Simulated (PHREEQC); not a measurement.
Brine: an equilibrium model

Dissolve 1.7 mol NaBr, 0.0083 mol H3BO3 and 0.00021 mol H4SiO4 per kg of water at 25 °C. Closed to the air; pH follows from the charge balance.

Model: Pitzer model, pitzer.dat, run in PHREEQC.

Each row changes one thing in this solution. This is a speciation only: nothing precipitates in the calculation.

| case | pH | B(OH)4- (mol/kgw) | B3O3(OH)4- (mol/kgw) | SI of Boric_acid,s (B(OH)3) |
|---|---|---|---|---|
| as made | 5.45 | 2.61e-6 | 1.30e-8 | -2.19 |
| H4SiO4 left out | 5.45 | 2.63e-6 | 1.31e-8 | -2.19 |
| NaBr replaced by SrBr2 at the same molality | 5.04 | 3.48e-6 | 1.78e-8 | -2.05 |
| H3BO3 from 0.0083 to 0.00415 mol/kgw | 5.60 | 1.84e-6 | 2.28e-9 | -2.50 |
| H4SiO4 from 0.00021 to 0.000315 mol/kgw | 5.45 | 2.61e-6 | 1.30e-8 | -2.19 |
| H4SiO4 from 0.00021 to 0.000189 mol/kgw | 5.45 | 2.62e-6 | 1.30e-8 | -2.19 |

In brines, pH and single-ion activities rest on the MacInnes convention.
